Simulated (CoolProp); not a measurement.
Vapour-liquid equilibrium of R125 (1) + CF3OCH3 (HFE-143m) (2) at -17.75 °C; x and y are mole fractions of (1).

Model: multi-fluid Helmholtz-energy mixture model, Lemmon 2005 and Akasaka 2012; pair parameters Bell 2016, in CoolProp.

```json
[
 {"x": "0.05", "bubble pressure (kPa)": "140.1", "y at the bubble point": "0.115", "dew pressure at overall composition x (kPa)": "134.1", "liquid density (mol/L)": "12.18"},
 {"x": "0.15", "bubble pressure (kPa)": "161.4", "y at the bubble point": "0.307", "dew pressure at overall composition x (kPa)": "143.5", "liquid density (mol/L)": "12.14"},
 {"x": "0.25", "bubble pressure (kPa)": "183.7", "y at the bubble point": "0.459", "dew pressure at overall composition x (kPa)": "154.4", "liquid density (mol/L)": "12.09"},
 {"x": "0.35", "bubble pressure (kPa)": "206.8", "y at the bubble point": "0.581", "dew pressure at overall composition x (kPa)": "167.1", "liquid density (mol/L)": "12.04"},
 {"x": "0.45", "bubble pressure (kPa)": "230.5", "y at the bubble point": "0.680", "dew pressure at overall composition x (kPa)": "182.2", "liquid density (mol/L)": "11.99"},
 {"x": "0.55", "bubble pressure (kPa)": "254.7", "y at the bubble point": "0.761", "dew pressure at overall composition x (kPa)": "200.4", "liquid density (mol/L)": "11.94"},
 {"x": "0.65", "bubble pressure (kPa)": "279.1", "y at the bubble point": "0.829", "dew pressure at overall composition x (kPa)": "222.8", "liquid density (mol/L)": "11.88"},
 {"x": "0.75", "bubble pressure (kPa)": "303.8", "y at the bubble point": "0.887", "dew pressure at overall composition x (kPa)": "251.0", "liquid density (mol/L)": "11.82"},
 {"x": "0.85", "bubble pressure (kPa)": "328.7", "y at the bubble point": "0.937", "dew pressure at overall composition x (kPa)": "287.5", "liquid density (mol/L)": "11.75"},
 {"x": "0.95", "bubble pressure (kPa)": "353.9", "y at the bubble point": "0.980", "dew pressure at overall composition x (kPa)": "336.1", "liquid density (mol/L)": "11.68"}
]
```

No azeotrope shows between x = 0.05 and 0.95.

Pair parameters are fitted to limited data, so mixtures are less certain than the pure fluids.
